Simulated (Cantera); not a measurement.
Thermodynamics of silicon etching in halogen gases, feed Si + HBr

Feed: 1 mol Si, 5.7 mol HBr, equilibrated at 60.0 mbar.

Method: chemical equilibrium by Gibbs-energy minimisation in Cantera with the NASA 1993 tables (ideal gas, pure condensed phases). Candidate condensed phases: Br2, Si; 19 gas species. The tables' values for SiBr3 are old estimates; treat these amounts as uncertain. Kinetics and transport are ignored.

```csv
T (K),log p HBr,log p H2,log p SiBr4,log p SiBr2,log p SiBr3,log p Br,log p SiHBr3,log p SiH2Br2
1098,-1.66,-1.60,-1.90,-4.43,-4.21,-5.57,-3.91,-6.23
1148,-1.65,-1.60,-1.91,-3.87,-3.87,-5.24,-3.78,-5.97
1198,-1.64,-1.61,-1.93,-3.40,-3.58,-4.94,-3.69,-5.77
1248,-1.62,-1.63,-1.96,-3.01,-3.35,-4.64,-3.64,-5.64
1298,-1.59,-1.66,-2.02,-2.72,-3.18,-4.35,-3.65,-5.59
1348,-1.56,-1.69,-2.11,-2.50,-3.07,-4.07,-3.70,-5.62
1398,-1.52,-1.74,-2.22,-2.34,-3.00,-3.80,-3.80,-5.69
1448,-1.50,-1.78,-2.36,-2.23,-2.98,-3.55,-3.92,-5.80
```
log p: log10 of the partial pressure in bar; nothing condenses.

From 1098 K to 1448 K nothing is condensed. The main Si-bearing gas is SiBr4 at 1098 K and SiBr2 at 1448 K.
